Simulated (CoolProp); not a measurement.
Vapour-liquid equilibrium of R125 (1) + CF3OCH3 (HFE-143m) (2) at 267.6 K; x and y are mole fractions of (1).

Computed with CoolProp (multi-fluid Helmholtz-energy mixture model, Lemmon 2005 and Akasaka 2012; pair parameters Bell 2016).

| x | bubble pressure (kPa) | y at the bubble point | dew pressure at overall composition x (kPa) | liquid density (mol/L) |
|---|---|---|---|---|
| 0.05 | 224.8 | 0.108 | 216.4 | 11.83 |
| 0.125 | 248.1 | 0.250 | 227.3 | 11.80 |
| 0.2 | 272.3 | 0.370 | 239.4 | 11.76 |
| 0.275 | 297.3 | 0.473 | 252.8 | 11.72 |
| 0.35 | 322.8 | 0.562 | 268.0 | 11.68 |
| 0.425 | 349.0 | 0.639 | 285.1 | 11.63 |
| 0.5 | 375.5 | 0.706 | 304.6 | 11.59 |
| 0.575 | 402.4 | 0.765 | 327.0 | 11.54 |
| 0.65 | 429.6 | 0.817 | 353.1 | 11.49 |
| 0.725 | 457.1 | 0.863 | 383.8 | 11.43 |
| 0.8 | 484.9 | 0.905 | 420.4 | 11.37 |
| 0.875 | 512.9 | 0.943 | 464.4 | 11.31 |
| 0.95 | 541.3 | 0.978 | 518.1 | 11.25 |

No azeotrope shows between x = 0.05 and 0.95.

Pair parameters are fitted to limited data, so mixtures are less certain than the pure fluids.
